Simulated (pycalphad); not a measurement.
CALPHAD calculation (pycalphad, COST 507 light-alloy database (1999)), 1 atm. The database dates from 1999; later assessments differ in places, in temperatures and in the compounds included. Phase fractions are per mole of atoms.

Q: Give the equilibrium state of Si-6.78Mn (at.%) at 1357 °C.

A: 
```
T = 1630.00 K, P = 101325 Pa, N = 1 mol of atoms
G = -73094 J/mol, H = 60207 J/mol, S = 81.78 J/(mol K)  (SER reference)
chemical potentials (J/mol): Si -64716, Mn -188280
phase             fraction      x(Si)      x(Mn)
LIQUID              0.6452     0.8949     0.1051
DIAMOND_A4          0.3548     1.0000       none
```

Q: Give the equilibrium state of Si-6.78Mn (at.%) at 1077 °C.

A: diamond (Si), fraction 0.815, with no Mn at.%; MN11SI19, fraction 0.185, with 36.7 Mn at.%.

Database names, with the compositions (at.%) that they take in these runs: MN11SI19: Si 63 Mn 37. DIAMOND_A4 is diamond (Si). An entry "none" or "no" means that the model of the phase leaves that element out.
